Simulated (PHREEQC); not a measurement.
A made-up water analysis in mmol/kgw, 25 °C, pH 3.39, pe 10.8:

| constituent | mmol/kgw |
|---|---|
| Na | 11.3 |
| K | 0.246 |
| Ca | 1.68 |
| Mg | 5.46 |
| Cl | 3.47 |
| S(6) | 11.8 |
| Fe(3) | 0.0228 |
| Ba | 0.00746 |

Valence states are taken as typed.

All values are PHREEQC results (ion-association model, phreeqc.dat), not measurements.

```json
[
 {"quantity": "MgSO4 (mol/kgw)", "before": "0.00194", "after": "0.00221"},
 {"quantity": "Ca+2 (mol/kgw)", "before": "0.00119", "after": "0.00118"},
 {"quantity": "CaSO4 (mol/kgw)", "before": "0.000490", "after": "0.000500"},
 {"quantity": "HSO4- (mol/kgw)", "before": "0.000213", "after": "0.000257"},
 {"quantity": "FeSO4+ (mol/kgw)", "before": "1.17e-5", "after": "9.12e-6"},
 {"quantity": "SI of Gypsum (CaSO4:2H2O)", "before": "-0.98", "after": "-0.99"},
 {"quantity": "SI of Jarosite-K (KFe3(SO4)2(OH)6)", "before": "+1.05", "after": "+1.21"}
]
```

### Question
Name the change that produced these shifts.
A. Ca from 1.68 to 5.04 mmol/kgw
B. Fe(3) from 0.0228 to 0.0456 mmol/kgw
C. temperature from 25 to 35 °C at the same typed pH

### Answer
C, temperature from 25 to 35 °C at the same typed pH

Precipitation was switched off in this run. Some of these states are supersaturated (in Barite, Jarosite-K, for instance).
